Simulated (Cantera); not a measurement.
Standard-state values (1 bar) from the NASA 1993 polynomials, evaluated with Cantera. Values are per mole of reaction as written; species without (g) are pure solids or liquids, kept so even where they would boil at 1 bar.

Between 925 and 1425 K, where is each reaction favourable under standard conditions?
- 2 MgO + 2 H(g) ⇌ 2 Mg + H2O2(g)


- 2 MgO + 2 H(g) ⇌ 2 Mg + H2O2(g): ΔG° is 626 kJ at 925 K and 625 kJ at 1425 K; it stays positive (K < 1). ΔH° is 625 kJ and ΔS° 0 J/K at 1425 K.
